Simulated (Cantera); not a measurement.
# Equilibrium for carbothermic reduction: TiO₂ + C + N₂ + CH₄

A closed system holds: 1 mol TiO₂, 0.76 mol C, 3.9 mol N₂, 4.4 mol CH₄, equilibrated at 10.0 mbar.

These are equilibrium values from Cantera (NASA tables, ideal gas, pure condensed phases), not measurements of a reactor. Candidate condensed phases: C, C₆H₆, C₇H₈, C₈H₁₈, H₂O, Ti, TiC, TiN, TiO, TiO₂, Ti₂O₃, Ti₃O₅, Ti₄O₇; 139 gas species. TiN, TiC: taken at fixed stoichiometry. Condensed phases not in the tables: solid solutions among these carbides, nitrides and lower oxides. Equilibrium is a limit: real reactors are often held back by kinetics, nucleation or transport.

```csv
T (K),x H₂,x N₂,x CO,x H,x HCN,x C₂H₂ (acetylene),n C(graphite),n TiN(s),n TiC(s)
1348,0.620,0.239,0.141,1.82e-5,0.000123,7.45e-7,3.16,1.00,0
1448,0.598,0.265,0.136,7.13e-5,0.000288,2.84e-6,2.16,0,1.00
1548,0.598,0.265,0.136,0.000238,0.000584,9.39e-6,2.15,0,1.00
1648,0.597,0.265,0.136,0.000688,0.00109,2.67e-5,2.14,0,1.00
1748,0.596,0.264,0.136,0.00176,0.00188,6.73e-5,2.13,0,1.00
1848,0.594,0.263,0.136,0.00409,0.00305,0.000153,2.11,0,1.00
1948,0.589,0.262,0.135,0.00867,0.00469,0.000317,2.08,0,1.00
2048,0.581,0.259,0.135,0.0171,0.00688,0.000609,2.03,0,1.000
2148,0.567,0.256,0.134,0.0314,0.00966,0.00109,1.97,0,1.000
2248,0.546,0.251,0.132,0.0543,0.0130,0.00181,1.89,0,1.000
2348,0.516,0.244,0.130,0.0887,0.0168,0.00282,1.79,0,1.000
2448,0.473,0.235,0.127,0.137,0.0207,0.00409,1.66,0,0.999
```
x: gas mole fraction; n: condensed amount in mol.

At 1348 K the condensed part is C(graphite) + TiN(s). From 1448 K to 2448 K the condensed part is C(graphite) + TiC(s).
